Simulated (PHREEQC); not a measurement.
**Metal-bearing waste water: speciation**

Solution (25 °C): 0.0021 mol/kgw ZnSO4, 0.0022 mol/kgw CaCl2, 0.00031 mol/kgw NaH2PO4 and 0.025 mol/kgw Na2SO4. Closed to the air; pH follows from the charge balance.

Model: ion-association model, wateq4f.dat, run in PHREEQC.

Give the saturation index SI = log(IAP/K) of Zn3(PO4)2:4w (Zn3(PO4)2:4H2O), Zn(OH)2-a (Zn(OH)2), Gypsum (CaSO4:2H2O), Zincite(c) (ZnO), Halite (NaCl), before anything precipitates. Which could form?

Zn3(PO4)2:4w -2.92; Zn(OH)2-a -5.07; Gypsum -0.74; Zincite(c) -3.76; Halite -5.46. All of them are undersaturated. (pH 5.37.)

H3PO4, which wateq4f.dat lacks, is added to it with the constant of phreeqc.dat. The database has no phosphate complexes of Zn.

A positive SI says that a solid can form, not how fast.
